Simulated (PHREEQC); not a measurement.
Part of a PHREEQC output (ion-association model, wateq4f.dat) (species under 1e-09 mol/kgw left out):

```
Initial solution 1.

-----------------------------Solution composition------------------------------

	Elements           Molality       Moles

	Al                4.900e-03   4.900e-03
	Ba                3.500e-05   3.500e-05
	N(5)              1.477e-02   1.477e-02

----------------------------Description of solution----------------------------

                                       pH  =   3.807      Charge balance
                                       pe  =   4.000
                        Activity of water  =   1.000
                 Ionic strength (mol/kgw)  =   2.915e-02
                       Mass of water (kg)  =   1.000e+00
                 Total alkalinity (eq/kg)  =   2.064e-14
                       Temperature (°C)  =  25.00
                  Electrical balance (eq)  =   4.277e-13
 Percent error, 100*(Cat-|An|)/(Cat+|An|)  =   0.00
                               Iterations  =  11
                                  Total H  = 1.110128e+02
                                  Total O  = 5.555071e+01

----------------------------Distribution of species----------------------------

                                               Log       Log       Log    mole V
   Species          Molality    Activity  Molality  Activity     Gamma  cm³/mol

   H+              1.784e-04   1.561e-04    -3.749    -3.807    -0.058      0.00
   H2O             5.551e+01   9.997e-01     1.744    -0.000     0.000     18.07
Al            4.900e-03
   Al+3            4.727e-03   1.425e-03    -2.325    -2.846    -0.521     (0)
   AlOH+2          1.677e-04   9.063e-05    -3.775    -4.043    -0.267     (0)
   Al(OH)2+        5.305e-06   4.549e-06    -5.275    -5.342    -0.067     (0)
   Al(OH)3         4.263e-09   4.292e-09    -8.370    -8.367     0.003     (0)
Ba            3.500e-05
   Ba+2            3.500e-05   1.871e-05    -4.456    -4.728    -0.272     (0)
N(5)          1.477e-02
   NO3-            1.477e-02   1.244e-02    -1.831    -1.905    -0.075     (0)

------------------------------Saturation indices-------------------------------

  Phase               SI** log IAP   log K(298 K,   1 atm)

  Al(OH)3(a)       -2.23      8.57   10.80  Al(OH)3
  Boehmite         -0.01      8.57    8.58  AlOOH
  Diaspore          1.69      8.57    6.88  AlOOH
  Gibbsite          0.46      8.57    8.11  Al(OH)3
  H2(g)           -15.61    -18.76   -3.15  H2
  H2O(g)           -1.51     -0.00    1.51  H2O
  O2(g)           -51.96    -54.85   -2.89  O2

**For a gas, SI = log10(fugacity). Fugacity = pressure * phi / 1 atm.
  For ideal gases, phi = 1.
```

Q: What share of the Al does its main species hold, and what mean charge does dissolved Al carry?

A: Al+3 holds 96 % of the Al; over all its species the charge per Al is 2.96.

No solid was allowed to form. Saturation is exceeded, for instance for Gibbsite (slow to form); the values hold only as long as no solid forms. Species that the database lacks are ignored. Rows of some solids may be left out of the saturation table. The pe isn't typed and stays at its default of 4, so the indices of metals, sulfur and redox gases mean little.
